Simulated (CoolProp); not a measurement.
The fluid at 298.15 K and 0.465 MPa is compressed adiabatically to 3.15 MPa with isentropic efficiency 1. The same conditions are run with several fluids, on thermodynamics alone (safety and materials aside).

Model: reference Helmholtz-energy equation of state of each fluid (CHF3 (R23): Penoncello 2003; R404A: Lemmon 2003; ethylene: Smukala 2000; methane: Setzmann 1991; C2F6 (R116): Lemmon 2006), in CoolProp. Blends and air are pseudo-pure fits.

```json
[
 {"fluid": "CHF3 (R23)", "work (kJ/kg)": "75.0", "final temperature (K)": "405.1", "final phase": "gas", "final density (kg/m³)": "71.1"},
 {"fluid": "R404A", "work (kJ/kg)": "45.6", "final temperature (K)": "374.0", "final phase": "gas", "final density (kg/m³)": "135"},
 {"fluid": "ethylene", "work (kJ/kg)": "195", "final temperature (K)": "420.9", "final phase": "gas", "final density (kg/m³)": "26.7"},
 {"fluid": "methane", "work (kJ/kg)": "366", "final temperature (K)": "451.0", "final phase": "gas", "final density (kg/m³)": "13.5"},
 {"fluid": "C2F6 (R116)", "work (kJ/kg)": "33.4", "final temperature (K)": "355.2", "final phase": "supercritical", "final density (kg/m³)": "181"}
]
```
